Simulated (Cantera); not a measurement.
Input (Python, Cantera) and output of one run.

```python
import numpy as np
import cantera as ct

gas_names = """
    C CCL CCLF3 CCL2 CCL2F2 CCL3 CCL3F CCL4 CF CF2 CF3 CF4 CH CHCL CHCLF2 CHCL2F CHCL3 CHF3 CH2 CH2CLF
    CH2CL2 CH2F2 CH3 CH3CL CH3F CH4 C2 C2CL2 C2CL4 C2CL6 C2F2 C2F4 C2H C2HCL C2HF C2H2,acetylene
    C2H2,vinylidene C2H3,vinyl C2H4 C2H5 C2H6 C3 C3H3,propargyl C3H4,allene C3H4,propyne C3H4,cyclo-
    C3H5,allyl C3H6,propylene C3H6,cyclo- C3H7,n-propyl C3H7,i-propyl C3H8 C4 C4H2 C4H4,1,3-cyclo-
    C4H6,butadiene C4H6,2-butyne C4H6,cyclo- C4H8,1-butene C4H8,cis2-buten C4H8,tr2-butene
    C4H8,isobutene C4H8,cyclo- C4H9,n-butyl C4H9,i-butyl C4H9,s-butyl C4H9,t-butyl C4H10,isobutane
    C4H10,n-butane C5 C5H6,1,3cyclo- C5H8,cyclo- C5H10,1-pentene C5H10,cyclo- C5H11,pentyl
    C5H11,t-pentyl C5H12,n-pentane C5H12,i-pentane CH3C(CH3)2CH3 C6H2 C6H5,phenyl C6H6 C6H10,cyclo-
    C6H12,1-hexene C6H12,cyclo- C6H13,n-hexyl C7H7,benzyl C7H8 C7H14,1-heptene C7H15,n-heptyl
    C7H16,n-heptane C8H8,styrene C8H10,ethylbenz C8H16,1-octene C8H17,n-octyl C8H18,isooctane
    C8H18,n-octane C9H19,n-nonyl C10H8,naphthale C10H21,n-decyl C12H9,o-bipheny C12H10,bipheny CL CLF
    CLF3 CL2 F F2 H HCL HF H2 H2F2 H3F3 H4F4 H5F5 H6F6 H7F7
""".split()
cond_names = """
    C(gr) C6H6(L) C7H8(L) C8H18(L),n-octa
""".split()


def load(file, names, dense=False):
    # The tables refer to 1 bar. Condensed volumes are neglected.
    table = {s.name: s for s in ct.Species.list_from_file(file)}
    out = []
    for n in names:
        d = dict(table[n].input_data)
        d["thermo"] = dict(d["thermo"], **{"reference-pressure": 1e5})
        if dense:
            d["equation-of-state"] = {"model": "constant-volume", "density": "1e6 g/cm^3"}
        out.append(ct.Species.from_dict(d))
    return out


gas = ct.Solution(thermo="ideal-gas", species=load("nasa_gas.yaml", gas_names))
cond = {s.name: ct.Solution(thermo="fixed-stoichiometry", species=[s], name=s.name)
        for s in load("nasa_condensed.yaml", cond_names, dense=True)}
atoms = {
    'CH3F': {'C': 1, 'H': 3, 'F': 1},
    'F2': {'F': 2},
    'H2': {'H': 2},
    'HCl': {'H': 1, 'CL': 1},
}
top_T = {'C(gr)': 4500}  # K; cautious upper limits of use, not melting points


def equilibrate(T, P, feed):
    n = {}
    for name, mol in feed.items():
        for a, k in atoms[name].items():
            n[a] = n.get(a, 0.0) + k * mol
    gas.TPX = T, P, n
    mass = sum(n.values()) * gas.mean_molecular_weight
    gas.equilibrate("TP")
    valid = [c for c in cond.values() if c.min_temp <= T <= top_T.get(c.name, c.max_temp)]
    mix = ct.Mixture([(gas, mass / gas.mean_molecular_weight)] + [(c, 0.0) for c in valid])
    mix.T, mix.P = T, P
    mix.equilibrate("TP", solver="vcs", rtol=1e-11, max_steps=5000)
    return mix


results = []
feed = {'CH3F': 1, 'F2': 0.29, 'H2': 0.47, 'HCl': 1.3}  # mol
T = 1473.15  # K
P = 1000  # Pa
mix = equilibrate(T, P, feed)
results.append((T, P, feed, dict(zip(mix.species_names, mix.species_moles))))
x = sorted(zip(gas.X, gas.species_names), reverse=True)
print(f"T = {T:g} K  P = {P:g} Pa  gas = {mix.phase_moles(0):.4g} mol")
print("   x: " + "  ".join(f"{s} {v:.3e}" for v, s in x if v > 0.0001))
print("   condensed (mol): " + ("  ".join(f"{mix.phase(i).name} {mix.phase_moles(i):.4g}"
      for i in range(1, mix.n_phases) if mix.phase_moles(i) > 1e-12) or "none"))
```

It prints:

```
T = 1473.15 K  P = 1000 Pa  gas = 4.06 mol
   x: HF 3.891e-01  HCL 3.201e-01  H2 2.906e-01
   condensed (mol): C(gr) 1
```

Method: chemical equilibrium by Gibbs-energy minimisation in Cantera with the NASA 1993 tables (ideal gas, pure condensed phases).
